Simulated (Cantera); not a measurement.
Mixture: C2H4 : O2 : N2 = 1 : 5.77 : 15 (molar parts), equivalence ratio 0.52, at 13.0 bar, adiabatic and at constant volume. Ignition delay is the time to a rise of 400 K.

Model: GRI-Mech 3.0 (53 species, 325 reactions), integrated in Cantera. GRI-Mech 3.0 was tuned for natural gas; its chemistry of ethylene as a main component is partial and can be far from experiment. The pressure lies above the range GRI-Mech 3.0 was tuned for (to about 10 atm).

**Question.** Predict: delay at 1273 K; delay at 1373 K; delay at 1473 K; delay at 1573 K; delay at 1673 K; delay at 1773 K; delay at 1873 K; apparent activation energy between 1673 and 1873 K.

**Answer.** 
```
Property                                                Value
--------------------------------------------------  ---------
delay at 1273 K                                      0.173 ms
delay at 1373 K                                       25.0 µs
delay at 1473 K                                       6.43 µs
delay at 1573 K                                       3.00 µs
delay at 1673 K                                       1.80 µs
delay at 1773 K                                       1.22 µs
delay at 1873 K                                      0.882 µs
apparent activation energy between 1673 and 1873 K  93 kJ/mol
```
